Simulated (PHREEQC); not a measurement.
## Brine: an equilibrium model

Solution (30 °C): 4 mol MgCl2, 0.097 mol Na2B4O7 and 0.00075 mol H4SiO4 per kg of water. Closed to the air; pH follows from the charge balance.

Model: Pitzer model, pitzer.dat, run in PHREEQC.

Problem. Give the saturation index SI = log(IAP/K) of NaB5O8:5H2O (NaB5O8:5H2O), Bischofite (MgCl2:6H2O), Borax (Na2(B4O5(OH)4):8H2O), Boric_acid,s (B(OH)3), MgCl2_4H2O (MgCl2:4H2O), Halite (NaCl), before anything precipitates. Which could form?

Solution. NaB5O8:5H2O -1.79; Bischofite -1.38; Borax -3.50; Boric_acid,s -0.45; MgCl2_4H2O -3.25; Halite -0.57. All of them are undersaturated. (pH 5.82.)

In brines, pH and single-ion activities rest on the MacInnes convention.
